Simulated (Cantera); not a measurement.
What does this Cantera script print?

```python
import numpy as np
import cantera as ct

gas = ct.Solution("gri30.yaml")
gas.TPX = 1498, 500000, {'C2H6': 0.11, 'O2': 0.013, 'N2': 1}
reactor = ct.IdealGasConstPressureReactor(gas, energy="off", clone=False)
net = ct.ReactorNet([reactor])
net.rtol, net.atol = 1e-08, 1e-18
show = ['C2H6', 'O2', 'HCO', 'OH', 'CO', 'NO', 'CH4']
times = np.geomspace(6e-05, 100, 9)

steps = ct.SolutionArray(gas, extra=["t"])
rows = []
print(f"{'t/s':>10s}{'T/K':>9s}{'P/Pa':>11s}" + "".join(f"{s:>11s}" for s in show))
for t in times:
    while net.time < t:
        t_next = net.step()
        steps.append(gas.state, t=t_next)
    rows.append([np.interp(t, steps.t, y) for y in (steps.T, steps.P, *steps(*show).X.T)])
    print(f"{t:10.3e}{rows[-1][0]:9.1f}{rows[-1][1]:11.4g}" + "".join(f"{x:11.3e}" for x in rows[-1][2:]))
rate = np.gradient(steps.T, steps.t)
print("integrator steps:", len(steps.t))
if steps.T.max() > steps.T[0] + 200:
    print(f"time of steepest temperature rise: {steps.t[rate.argmax()]:.4e} s")
gas.TPX = 1498, 500000, {'C2H6': 0.11, 'O2': 0.013, 'N2': 1}
gas.equilibrate("TP")
print(f"equilibrium (TP): T = {gas.T:.1f} K  " + "  ".join(f"{s} {gas[s].X[0]:.3e}" for s in show))
```

Output:

```
       t/s      T/K       P/Pa       C2H6         O2        HCO         OH         CO         NO        CH4
 6.000e-05   1498.0      5e+05  4.518e-02  7.073e-03  2.567e-06  1.523e-06  2.235e-03  6.879e-10  9.520e-03
 3.597e-04   1498.0      5e+05  1.738e-03  4.692e-04  1.020e-07  6.484e-08  1.096e-02  1.526e-09  2.399e-02
 2.156e-03   1498.0      5e+05  1.231e-04  2.577e-05  1.283e-09  9.495e-09  1.284e-02  1.272e-09  2.629e-02
 1.292e-02   1498.0      5e+05  4.466e-05  2.544e-07  3.408e-10  5.362e-09  1.285e-02  1.075e-09  2.697e-02
 7.746e-02   1498.0      5e+05  3.805e-05  3.828e-15  3.121e-10  4.909e-09  1.288e-02  3.117e-10  2.892e-02
 4.643e-01   1498.0      5e+05  3.889e-05  2.938e-16  2.847e-10  4.322e-09  1.318e-02  1.234e-12  3.413e-02
 2.783e+00   1498.0      5e+05  3.970e-05  1.689e-16  3.115e-10  3.135e-09  1.483e-02  8.745e-13  3.613e-02
 1.668e+01   1498.0      5e+05  4.034e-05  6.852e-18  4.039e-10  6.201e-10  1.897e-02  2.103e-13  3.706e-02
 1.000e+02   1498.0      5e+05  4.049e-05  8.562e-25  4.283e-10  1.304e-13  2.004e-02  8.280e-17  3.729e-02
integrator steps: 2020
equilibrium (TP): T = 1498.0 K  C2H6 2.370e-05  O2 9.909e-25  HCO 4.466e-10  OH 9.435e-14  CO 1.983e-02  NO 2.547e-15  CH4 3.006e-02
```

Model: GRI-Mech 3.0 (53 species, 325 reactions), integrated in Cantera. GRI-Mech 3.0 stops at C3 and has no aromatics, soot or wall deposition, so with more carbon than oxygen in the feed, carbon stays in small species such as C2H2 where larger ones or solid carbon would form.
